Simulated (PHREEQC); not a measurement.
Synthetic water in mg/L, 25 °C, pH 6.25, pe 8.3: Na 0.0143; K 0.00388; Ca 0.0337; Mg 0.00932; Cl 0.0824; S(6) as SO4 0.00378; Alkalinity as HCO3 0.0456; Cd 0.01; Li 0.000161; F 1.31e-05; Br 4.65e-05; Si as SiO2 0.000139; Ba 0.0043.

Na is adjusted to close the charge balance.
Valence states are taken as typed.

The numbers come from PHREEQC with the ion-association model, wateq4f.dat.

Q: Give the saturation index SI = log(IAP/K) of SiO2(a) (SiO2), Quartz (SiO2), before anything precipitates. Which could form?

A: SiO2(a) -5.92; Quartz -4.66. All of them are undersaturated.

SiF6-2 is the database's only silicon fluoride.
